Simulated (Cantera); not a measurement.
A closed system holds: 1 mol SiC, 0.028 mol CO2, 16 mol N2, held at 0.560 bar.

These are equilibrium values from Cantera (NASA tables, ideal gas, pure condensed phases), not measurements of a reactor. Candidate condensed phases: C, Si, SiC, SiO2, Si2N2O, Si3N4; 34 gas species. The tables' values for SiN are old estimates; treat these amounts as uncertain. Kinetics and transport are ignored. All values below are at 2273 K.

Base state: N2 0.996, CO 0.00297, Si 0.000566, SiO 0.000511, SiN 6.21e-5, Si2C 4.22e-5, Si2N 2.81e-5 (mole fractions); condensed: SiC(s).

Problem. What changes in the equilibrium state with this change: CO2 from 0.028 to 0.36 mol?

Solution. 
```json
[
 {"species": "N2", "before": "0.996", "after": "0.956"},
 {"species": "CO", "before": "0.00297", "after": "0.0328"},
 {"species": "SiO", "before": "0.000511", "after": "0.0103"},
 {"species": "Si2N", "before": "2.81e-5", "after": "5.01e-5"},
 {"species": "Si", "before": "0.000566", "after": "0.000763"},
 {"species": "Si2C", "before": "4.22e-5", "after": "5.70e-5"},
 {"species": "SiN", "before": "6.21e-5", "after": "8.21e-5"},
 {"species": "SiC(s), mol", "before": "0.979", "after": "0.810"}
]
```

Problem. What changes in the equilibrium state with this change: pressure from 0.560 bar to 2.70 mbar?

Solution. 
```
species             before     after
----------------  --------  --------
N2                   0.996     0.953
Si                0.000566    0.0360
SiC2               6.71e-6   0.00453
Si2C               4.22e-5   0.00269
CN                 5.29e-6  0.000243
Si2                4.51e-6   8.82e-5
SiC(s), mol          0.979     0.219
C(graphite), mol         0     0.552
```
